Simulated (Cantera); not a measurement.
What does this Cantera script print?

```python
import numpy as np
import cantera as ct

gas_names = """
    N2O CrO3 N
""".split()
cond_names = """
    CrN(s)
""".split()


# ... load() reads the species with a 1 bar reference pressure and builds the phases ...
species = {s.name: s for s in load("nasa_gas.yaml", gas_names) + load("nasa_condensed.yaml", cond_names)}
# Each term lists the table entries of one substance; the one whose range holds T is used.
reactions = {
    '3 N2O(g) + CrN = CrO3(g) + 7 N(g)':
        [(-3, ['N2O']), (-1, ['CrN(s)']), (1, ['CrO3']), (7, ['N'])],
}


def pick(names, T):
    return next(species[n] for n in names if species[n].thermo.min_temp <= T <= species[n].thermo.max_temp)


results = []
for label, terms in reactions.items():
    print(label)
    print("     T/K   dH/kJ  dS/(J/K)   dG/kJ   log10 K")
    for T in [300, 800, 850, 900, 950, 1000, 1050]:
        used = [(nu, pick(names, T)) for nu, names in terms]
        dH = sum(nu * s.thermo.h(T) for nu, s in used) / 1e6
        dS = sum(nu * s.thermo.s(T) for nu, s in used) / 1e3
        dG = dH - T * dS / 1e3
        logK = -dG * 1e6 / (ct.gas_constant * T * np.log(10))
        results.append((label, T, dH, dS, dG, logK, [s.name for _, s in used]))
        print(f"{T:8g} {dH:8.1f} {dS:8.1f} {dG:8.1f} {logK:8.2f}")
```

Output:

```
3 N2O(g) + CrN = CrO3(g) + 7 N(g)
     T/K   dH/kJ  dS/(J/K)   dG/kJ   log10 K
     300   2888.4    642.3   2695.7  -469.36
     800   2900.8    668.3   2366.1  -154.49
     850   2901.4    669.0   2332.7  -143.35
     900   2901.9    669.6   2299.2  -133.44
     950   2902.3    670.0   2265.8  -124.58
    1000   2902.6    670.4   2232.2  -116.60
    1050   2902.9    670.6   2198.7  -109.38
```

Cantera with NASA thermochemical tables; ideal gases at 1 bar, condensed phases pure. Condensed species are held in their standard states even where they would react or evaporate.
